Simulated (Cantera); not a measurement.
# Adiabatic ignition

An adiabatic, constant-volume homogeneous reactor starts with 1.99 % C₂H₄, 11.3 % O₂, 86.7 % N₂, at 1650 K and 7.80 atm.

Cantera simulation using GRI-Mech 3.0 (53 species, 325 reactions); the numbers are that mechanism's predictions, not measurements. GRI-Mech 3.0 was tuned for natural gas; its chemistry of ethylene as a main component is partial and can be far from experiment.

```
t (s)     T (K)  P (bar)  x C₂H₄    x O₂   x H₂O     x CH₂     x HCO      x NO   x C₂H
--------  -----  -------  ------  ------  ------  --------  --------  --------  ------
9.00e-6    2229     10.9  <1e-12  0.0579  0.0326  3.95e-12   7.09e-8   2.60e-5  <1e-12
2.37e-5    2446     11.8  <1e-12  0.0532  0.0363    <1e-12   3.35e-9  0.000134  <1e-12
6.24e-5    2497     12.0  <1e-12  0.0524  0.0376    <1e-12  4.53e-10  0.000281  <1e-12
0.000164   2500     12.0  <1e-12  0.0522  0.0377    <1e-12  3.73e-10  0.000581  <1e-12
0.000433   2498     12.0  <1e-12  0.0519  0.0377    <1e-12  3.67e-10   0.00132  <1e-12
0.00114    2493     12.0  <1e-12  0.0510  0.0377    <1e-12  3.55e-10   0.00303  <1e-12
0.00300    2485     11.9  <1e-12  0.0495  0.0378    <1e-12  3.34e-10   0.00617  <1e-12
0.00790    2476     11.9  <1e-12  0.0478  0.0378    <1e-12  3.12e-10   0.00959  <1e-12
0.0208     2473     11.9  <1e-12  0.0472  0.0379    <1e-12  3.05e-10    0.0108  <1e-12
0.0548     2473     11.9  <1e-12  0.0472  0.0379    <1e-12  3.04e-10    0.0109  <1e-12
0.144      2473     11.9  <1e-12  0.0472  0.0379    <1e-12  3.04e-10    0.0109  <1e-12
0.380      2473     11.9  <1e-12  0.0472  0.0379    <1e-12  3.04e-10    0.0109  <1e-12
1.00       2473     11.9  <1e-12  0.0472  0.0379    <1e-12  3.04e-10    0.0109  <1e-12
```
x: mole fraction; the columns are a selection and need not sum to one.

```yaml
time_of_steepest_temperature_rise: 5.51 µs
temperature at 1.00 s: 2473 K
equilibrium_temperature: 2473 K
x(C₂H₄) at 1.00 s: <1e-12 (gas-phase equilibrium <1e-12)
x(O₂) at 1.00 s: 0.0472 (gas-phase equilibrium 0.0472)
x(H₂O) at 1.00 s: 0.0379 (gas-phase equilibrium 0.0379)
```
